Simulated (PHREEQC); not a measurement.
Part of a PHREEQC output (ion-association model, phreeqc.dat) (species under 1e-09 mol/kgw left out):

```
Initial solution 1.

-----------------------------Solution composition------------------------------

	Elements           Molality       Moles

	F                 3.200e-05   3.200e-05
	K                 9.100e-03   9.100e-03
	P                 9.100e-03   9.100e-03

----------------------------Description of solution----------------------------

                                       pH  =   4.583      Charge balance
                                       pe  =   4.000
    Specific Conductance (µS/cm,  25°C)  = 907
                        Density (g/cm³)  =   0.99790
                               Volume (L)  =   1.00335
                        Activity of water  =   1.000
                 Ionic strength (mol/kgw)  =   9.157e-03
                       Mass of water (kg)  =   1.000e+00
                 Total alkalinity (eq/kg)  =  -3.200e-05
                       Temperature (°C)  =  25.00
                  Electrical balance (eq)  =  -1.910e-13
 Percent error, 100*(Cat-|An|)/(Cat+|An|)  =  -0.00
                               Iterations  =   9
                                  Total H  = 1.110307e+02
                                  Total O  = 5.554262e+01

----------------------------Distribution of species----------------------------

                                               Log       Log       Log    mole V
   Species          Molality    Activity  Molality  Activity     Gamma  cm³/mol

   H+              2.852e-05   2.612e-05    -4.545    -4.583    -0.038      0.00
   H2O             5.551e+01   9.997e-01     1.744    -0.000     0.000     18.07
F             3.200e-05
   F-              3.091e-05   2.793e-05    -4.510    -4.554    -0.044     -1.26
   HF              1.092e-06   1.094e-06    -5.962    -5.961     0.001     12.50
K             9.100e-03
   K+              9.100e-03   8.226e-03    -2.041    -2.085    -0.044      9.06
   KHPO4-          3.446e-07   3.130e-07    -6.463    -6.504    -0.042     38.18
P             9.100e-03
   H2PO4-          9.039e-03   8.211e-03    -2.044    -2.086    -0.042     33.28
   H3PO4           3.152e-05   3.158e-05    -4.501    -4.501     0.001     47.41
   HPO4-2          2.878e-05   1.952e-05    -4.541    -4.710    -0.169      6.95
   KHPO4-          3.446e-07   3.130e-07    -6.463    -6.504    -0.042     38.18

------------------------------Saturation indices-------------------------------

  Phase               SI** log IAP   log K(298 K,   1 atm)

  H2(g)           -17.21    -20.32   -3.10  H2
  H2O(g)           -1.50     -0.00    1.50  H2O
  O2(g)           -48.86    -51.75   -2.89  O2

**For a gas, SI = log10(fugacity). Fugacity = pressure * phi / 1 atm.
  For ideal gases, phi = 1.
```

What share of the F does its main species hold, and what mean charge does dissolved F carry?

F- holds 97 % of the F; over all its species the charge per F is -0.97.

Precipitation was switched off in this run. Species that the database lacks are ignored. Rows of some solids may be left out of the saturation table. The pe isn't typed and stays at its default of 4, so the indices of metals, sulfur and redox gases mean little.
